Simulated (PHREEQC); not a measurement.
Part of a PHREEQC output (ion-association model, phreeqc.dat) (species under 1e-09 mol/kgw left out):

```
Initial solution 1.

-----------------------------Solution composition------------------------------

	Elements           Molality       Moles

	Cl                7.000e-03   7.000e-03
	Fe(2)             3.500e-03   3.500e-03
	S(-2)             6.200e-04   6.200e-04

----------------------------Description of solution----------------------------

                                       pH  =   4.375      Charge balance
                                       pe  =   4.000
    Specific Conductance (µS/cm,  60°C)  = 1580
                        Density (g/cm³)  =   0.98357
                               Volume (L)  =   1.01718
                        Activity of water  =   1.000
                 Ionic strength (mol/kgw)  =   1.044e-02
                       Mass of water (kg)  =   1.000e+00
                 Total alkalinity (eq/kg)  =  -2.757e-17
                       Temperature (°C)  =  60.00
                  Electrical balance (eq)  =   2.502e-17
 Percent error, 100*(Cat-|An|)/(Cat+|An|)  =   0.00
                               Iterations  =   9
                                  Total H  = 1.110137e+02
                                  Total O  = 5.550622e+01

----------------------------Distribution of species----------------------------

                                               Log       Log       Log    mole V
   Species          Molality    Activity  Molality  Activity     Gamma  cm³/mol

   H+              4.653e-05   4.218e-05    -4.332    -4.375    -0.043      0.00
   OH-             2.567e-09   2.288e-09    -8.591    -8.640    -0.050     -3.85
   H2O             5.551e+01   9.998e-01     1.744    -0.000     0.000     18.32
Cl            7.000e-03
   Cl-             6.978e-03   6.227e-03    -2.156    -2.206    -0.049     18.15
   FeCl+           2.171e-05   1.940e-05    -4.663    -4.712    -0.049     (0)
Fe(2)         3.500e-03
   Fe+2            3.457e-03   2.257e-03    -2.461    -2.646    -0.185    -20.52
   FeCl+           2.171e-05   1.940e-05    -4.663    -4.712    -0.049     (0)
   Fe(HS)2         2.133e-05   2.138e-05    -4.671    -4.670     0.001     (0)
   FeOH+           1.961e-07   1.757e-07    -6.708    -6.755    -0.048     (0)
   Fe(HS)3-        8.493e-09   7.589e-09    -8.071    -8.120    -0.049     (0)
S(-2)         6.200e-04
   H2S             5.737e-04   5.750e-04    -3.241    -3.240     0.001     37.26
   Fe(HS)2         2.133e-05   2.138e-05    -4.671    -4.670     0.001     (0)
   HS-             3.656e-06   3.260e-06    -5.437    -5.487    -0.050     21.19
   Fe(HS)3-        8.493e-09   7.589e-09    -8.071    -8.120    -0.049     (0)

------------------------------Saturation indices-------------------------------

  Phase               SI** log IAP   log K(333 K,   1 atm)

  FeS(ppt)          0.16     -3.76   -3.92  FeS
  H2(g)           -16.90    -20.04   -3.14  H2
  H2O(g)           -0.71     -0.00    0.71  H2O
  H2S(g)           -1.92     -9.86   -7.94  H2S
  Mackinawite       0.89     -3.76   -4.65  FeS
  O2(g)           -39.14    -42.20   -3.06  O2
  Pyrite           20.74      3.13  -17.61  FeS2
  Sulfur            9.36     13.51    4.15  S

**For a gas, SI = log10(fugacity). Fugacity = pressure * phi / 1 atm.
  For ideal gases, phi = 1.
```

What share of the S does its main species hold, and what mean charge does dissolved S carry?

H2S holds 93 % of the S; over all its species the charge per S is -0.01.

This is a speciation only: nothing precipitates in the calculation. Away from 25 °C the constants follow the database's enthalpies or fits; those with neither stay at their 25 °C values. Rows of some solids may be left out of the saturation table. The pe isn't typed and stays at its default of 4, so the indices of metals, sulfur and redox gases mean little. Solids whose constants lack an enthalpy keep their 25 °C log K in the table.
